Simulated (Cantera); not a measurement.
Cantera run:

```python
import numpy as np
import cantera as ct

gas_names = """
    C CCL CCL2 CCL3 CCL4 CH CHCL CHCL3 CH2 CH2CL2 CH3 CH3CL CH4 C2 C2CL2 C2CL4 C2CL6 C2H C2HCL
    C2H2,acetylene C2H2,vinylidene C2H3,vinyl C2H4 C2H5 C2H6 C3 C3H3,propargyl C3H4,allene C3H4,propyne
    C3H4,cyclo- C3H5,allyl C3H6,propylene C3H6,cyclo- C3H7,n-propyl C3H7,i-propyl C3H8 C4 C4H2
    C4H4,1,3-cyclo- C4H6,butadiene C4H6,2-butyne C4H6,cyclo- C4H8,1-butene C4H8,cis2-buten
    C4H8,tr2-butene C4H8,isobutene C4H8,cyclo- C4H9,n-butyl C4H9,i-butyl C4H9,s-butyl C4H9,t-butyl
    C4H10,isobutane C4H10,n-butane C5 C5H6,1,3cyclo- C5H8,cyclo- C5H10,1-pentene C5H10,cyclo-
    C5H11,pentyl C5H11,t-pentyl C5H12,n-pentane C5H12,i-pentane CH3C(CH3)2CH3 C6H2 C6H5,phenyl C6H6
    C6H10,cyclo- C6H12,1-hexene C6H12,cyclo- C6H13,n-hexyl C7H7,benzyl C7H8 C7H14,1-heptene
    C7H15,n-heptyl C7H16,n-heptane C8H8,styrene C8H10,ethylbenz C8H16,1-octene C8H17,n-octyl
    C8H18,isooctane C8H18,n-octane C9H19,n-nonyl C10H8,naphthale C10H21,n-decyl C12H9,o-bipheny
    C12H10,bipheny CL CL2 H HCL H2 Si SiC SiC2 SiC4H12 SiCL SiCL2 SiCL3 SiCL4 SiH SiHCL3 SiH2 SiH2CL2
    SiH3 SiH3CL SiH4 Si2 Si2C Si3
""".split()
cond_names = """
    C(gr) C6H6(L) C7H8(L) C8H18(L),n-octa Si(cr) Si(L) SiC(b)
""".split()


def load(file, names, dense=False):
    # The tables refer to 1 bar. Condensed volumes are neglected.
    table = {s.name: s for s in ct.Species.list_from_file(file)}
    out = []
    for n in names:
        d = dict(table[n].input_data)
        d["thermo"] = dict(d["thermo"], **{"reference-pressure": 1e5})
        if dense:
            d["equation-of-state"] = {"model": "constant-volume", "density": "1e6 g/cm^3"}
        out.append(ct.Species.from_dict(d))
    return out


gas = ct.Solution(thermo="ideal-gas", species=load("nasa_gas.yaml", gas_names))
cond = {s.name: ct.Solution(thermo="fixed-stoichiometry", species=[s], name=s.name)
        for s in load("nasa_condensed.yaml", cond_names, dense=True)}
atoms = {
    'SiCl4': {'Si': 1, 'CL': 4},
    'C3H8': {'C': 3, 'H': 8},
    'H2': {'H': 2},
    'C2H2': {'C': 2, 'H': 2},
}
top_T = {'C(gr)': 4500, 'SiC(b)': 3050}  # K; cautious upper limits of use, not melting points


def equilibrate(T, P, feed):
    n = {}
    for name, mol in feed.items():
        for a, k in atoms[name].items():
            n[a] = n.get(a, 0.0) + k * mol
    gas.TPX = T, P, n
    mass = sum(n.values()) * gas.mean_molecular_weight
    gas.equilibrate("TP")
    valid = [c for c in cond.values() if c.min_temp <= T <= top_T.get(c.name, c.max_temp)]
    mix = ct.Mixture([(gas, mass / gas.mean_molecular_weight)] + [(c, 0.0) for c in valid])
    mix.T, mix.P = T, P
    mix.equilibrate("TP", solver="vcs", rtol=1e-11, max_steps=5000)
    return mix


results = []
feed = {'SiCl4': 1, 'C3H8': 0.1, 'H2': 37, 'C2H2': 0.58}  # mol
T = 1175  # K
P = 6400  # Pa
mix = equilibrate(T, P, feed)
results.append((T, P, feed, dict(zip(mix.species_names, mix.species_moles))))
print(gas.report(threshold=0.001))
for i in range(1, mix.n_phases):
    print(f"{mix.phase(i).name:16s} {mix.phase_moles(i):12.5e} mol")
```

Result:

```
       temperature   1175 K
          pressure   6400 Pa
           density   0.0035996 kg/m^3
  mean mol. weight   5.4947 kg/kmol
   phase of matter   gas

                          1 kg             1 kmol
                     ---------------   ---------------
          enthalpy         3.042e+06        1.6715e+07  J
   internal energy         1.264e+06        6.9454e+06  J
           entropy             36876        2.0262e+05  J/K
    Gibbs function       -4.0288e+07       -2.2137e+08  J
 heat capacity c_p            5681.2             31216  J/K
 heat capacity c_v              4168             22902  J/K

                      mass frac. Y      mole frac. X     chem. pot. / RT
                     ---------------   ---------------   ---------------
               HCL           0.65353          0.098496           -39.217
                H2           0.33022           0.90004           -20.775
     [ +107 minor]          0.016244         0.0014621

C(gr)             4.39062e-01 mol
Si(cr)            0.00000e+00 mol
SiC(b)            9.81290e-01 mol
```

Cantera equilibrium calculation (NASA polynomials, part measured and part estimated; ideal gas, pure solids and liquids). The tables' values for SiCl3 are old estimates; treat these amounts as uncertain.
